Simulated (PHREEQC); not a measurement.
Predominance of Ag at 25 °C: total Ag 0.0007 mol/kgw, in an inert sodium salt; pH is set by adding NaOH or an inert acid, and the ionic strength runs from 0.10 to 0.25 mol/kgw over the map. No CO2 enters from the air. The second axis is pe, inside the stability field of water, with full redox equilibrium. Only these solids could form: Ag2O, AgMetal.  Each point names the form that holds most of the Ag.

All values are PHREEQC results (ion-association model, wateq4f.dat), not measurements.

### Question
Which form predominates at each of these points? (1) pH 4, pe 15 (Eh 0.89 V); (2) pH 12, pe -4 (Eh -0.24 V); (3) pH 12, pe 6 (Eh 0.35 V); (4) pH 6, pe 12 (Eh 0.71 V).

### Answer
(1) Ag+; (2) AgMetal (solid); (3) AgMetal (solid); (4) Ag+.

Phases and species missing from the database can't appear, and slow reactions may keep a real system off this map.
